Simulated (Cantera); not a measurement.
Dilute partial oxidation

An isothermal, constant-pressure homogeneous reactor starts with 0.308 % C₂H₆, 0.199 % O₂, 99.5 % N₂, at 1248 K and 2.37 atm.

Computed with Cantera and GRI-Mech 3.0 (53 species, 325 reactions). GRI-Mech 3.0 stops at C3 and has no aromatics, soot or wall deposition, so with more carbon than oxygen in the feed, carbon stays in small species such as C2H2 where larger ones or solid carbon would form.

```
t (s)       x C₂H₆      x O₂    x CO₂      x H     x HO₂
--------  --------  --------  -------  -------  --------
0.000600   0.00293   0.00198  4.70e-8  1.56e-6   2.05e-6
0.00126    0.00254   0.00194  2.64e-7  2.04e-6   2.18e-6
0.00263    0.00172   0.00183  1.14e-6  2.81e-6   2.12e-6
0.00552   0.000533   0.00145  7.68e-6  4.30e-6   1.52e-6
0.0116     6.86e-5  0.000784  3.17e-5  3.24e-6   6.00e-7
0.0242     2.15e-5  0.000403  5.12e-5  1.65e-6   2.34e-7
0.0508     1.05e-5  0.000217  6.26e-5  8.69e-7   1.01e-7
0.106      5.52e-6  0.000119  7.01e-5  4.78e-7   4.38e-8
0.223      2.88e-6   6.32e-5  7.57e-5  2.68e-7   1.78e-8
0.467      1.45e-6   3.20e-5  8.02e-5  1.52e-7   6.49e-9
0.978      7.00e-7   1.50e-5  8.40e-5  8.56e-8   2.05e-9
2.05       3.27e-7   6.30e-6  8.76e-5  4.91e-8  5.57e-10
4.30       1.67e-7   2.17e-6  9.12e-5  3.08e-8  1.30e-10
9.00       1.13e-7   4.69e-7  9.59e-5  2.35e-8  2.22e-11
```
x: mole fraction; the columns are a selection and need not sum to one.

Equilibrium at this temperature and pressure: C₂H₆ 4.69e-9, O₂ <1e-12, CO₂ 3.11e-9, H 2.68e-8, HO₂ <1e-12 (gas phase only).
